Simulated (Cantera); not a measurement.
**Gas-phase reforming**

An isothermal, constant-pressure homogeneous reactor starts with 47.6 % CH4, 47.6 % CO2, 4.76 % H2, at 1500 K and 8.98 atm.

Model: GRI-Mech 3.0 (53 species, 325 reactions), integrated in Cantera.

```json
[
 {"t (s)": "0.000100", "x CH4": "0.476", "x CO2": "0.476", "x H2": "0.0477", "x OH": "1.68e-9", "x H2O2": "<1e-12", "x CH2": "2.37e-10", "x CH2CO": "1.80e-11"},
 {"t (s)": "0.000246", "x CH4": "0.476", "x CO2": "0.476", "x H2": "0.0479", "x OH": "1.84e-9", "x H2O2": "<1e-12", "x CH2": "2.84e-10", "x CH2CO": "1.44e-10"},
 {"t (s)": "0.000606", "x CH4": "0.475", "x CO2": "0.476", "x H2": "0.0483", "x OH": "2.18e-9", "x H2O2": "<1e-12", "x CH2": "3.84e-10", "x CH2CO": "1.09e-9"},
 {"t (s)": "0.00149", "x CH4": "0.472", "x CO2": "0.475", "x H2": "0.0497", "x OH": "2.74e-9", "x H2O2": "<1e-12", "x CH2": "5.38e-10", "x CH2CO": "8.03e-9"},
 {"t (s)": "0.00367", "x CH4": "0.465", "x CO2": "0.473", "x H2": "0.0540", "x OH": "3.51e-9", "x H2O2": "<1e-12", "x CH2": "6.38e-10", "x CH2CO": "4.79e-8"},
 {"t (s)": "0.00904", "x CH4": "0.449", "x CO2": "0.466", "x H2": "0.0660", "x OH": "4.90e-9", "x H2O2": "<1e-12", "x CH2": "6.19e-10", "x CH2CO": "2.22e-7"},
 {"t (s)": "0.0223", "x CH4": "0.411", "x CO2": "0.445", "x H2": "0.0928", "x OH": "8.38e-9", "x H2O2": "<1e-12", "x CH2": "5.78e-10", "x CH2CO": "1.00e-6"},
 {"t (s)": "0.0548", "x CH4": "0.341", "x CO2": "0.396", "x H2": "0.131", "x OH": "1.74e-8", "x H2O2": "<1e-12", "x CH2": "6.35e-10", "x CH2CO": "4.03e-6"},
 {"t (s)": "0.135", "x CH4": "0.242", "x CO2": "0.295", "x H2": "0.154", "x OH": "4.14e-8", "x H2O2": "<1e-12", "x CH2": "1.04e-9", "x CH2CO": "1.45e-5"},
 {"t (s)": "0.332", "x CH4": "0.154", "x CO2": "0.173", "x H2": "0.151", "x OH": "8.08e-8", "x H2O2": "<1e-12", "x CH2": "1.75e-9", "x CH2CO": "3.48e-5"},
 {"t (s)": "0.817", "x CH4": "0.136", "x CO2": "0.131", "x H2": "0.165", "x OH": "8.38e-8", "x H2O2": "<1e-12", "x CH2": "1.52e-9", "x CH2CO": "3.21e-5"},
 {"t (s)": "2.01", "x CH4": "0.142", "x CO2": "0.110", "x H2": "0.192", "x OH": "6.57e-8", "x H2O2": "<1e-12", "x CH2": "9.40e-10", "x CH2CO": "1.92e-5"},
 {"t (s)": "4.95", "x CH4": "0.139", "x CO2": "0.0844", "x H2": "0.232", "x OH": "4.77e-8", "x H2O2": "<1e-12", "x CH2": "5.30e-10", "x CH2CO": "9.92e-6"},
 {"t (s)": "12.2", "x CH4": "0.124", "x CO2": "0.0592", "x H2": "0.282", "x OH": "3.31e-8", "x H2O2": "<1e-12", "x CH2": "3.04e-10", "x CH2CO": "5.10e-6"},
 {"t (s)": "30.0", "x CH4": "0.0998", "x CO2": "0.0391", "x H2": "0.336", "x OH": "2.23e-8", "x H2O2": "<1e-12", "x CH2": "1.82e-10", "x CH2CO": "2.86e-6"}
]
```
x: mole fraction; the columns are a selection and need not sum to one.

Equilibrium at this temperature and pressure: CH4 0.00550, CO2 0.00150, H2 0.503, OH 9.50e-10, H2O2 <1e-12, CH2 6.32e-12, CH2CO 9.98e-8 (gas phase only).
